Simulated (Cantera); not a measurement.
A perfectly stirred reactor is fed with 3.87 % C₂H₆, 20.2 % O₂, 75.9 % N₂, equivalence ratio 0.67, at 930000 Pa; it is adiabatic with a 775 K inlet, and is followed from long to short residence time, starting on the burning branch (τ in s: 0.28, 0.12, 0.052, 0.022, 0.0097, 0.0042, 0.0018, 0.00079, 0.00034, 0.00015, 6.4e-05).

Detailed kinetics in Cantera: GRI-Mech 3.0 (53 species, 325 reactions).

Task: Predict: blow-out, bracketed by the residence times tried; x(C₂H₆) at τ = 0.280 s; x(O₂) at τ = 0.280 s; x(C₂H₂) at τ = 0.280 s; x(N₂O) at τ = 0.280 s; x(O) at τ = 0.280 s; x(C₂H₆) at τ = 4.20 ms; x(O₂) at τ = 4.20 ms; x(C₂H₂) at τ = 4.20 ms; x(N₂O) at τ = 4.20 ms; x(O) at τ = 4.20 ms.

Result: 
* **blow-out, bracketed by the residence times tried**: burning at 64.0 µs, the shortest tried
* **x(C₂H₆) at τ = 0.280 s**: 1.79e-8
* **x(O₂) at τ = 0.280 s**: 0.0627
* **x(C₂H₂) at τ = 0.280 s**: 5.51e-8
* **x(N₂O) at τ = 0.280 s**: 1.08e-6
* **x(O) at τ = 0.280 s**: 0.000204
* **x(C₂H₆) at τ = 4.20 ms**: 1.04e-6
* **x(O₂) at τ = 4.20 ms**: 0.0650
* **x(C₂H₂) at τ = 4.20 ms**: 2.63e-6
* **x(N₂O) at τ = 4.20 ms**: 1.36e-6
* **x(O) at τ = 4.20 ms**: 0.000294
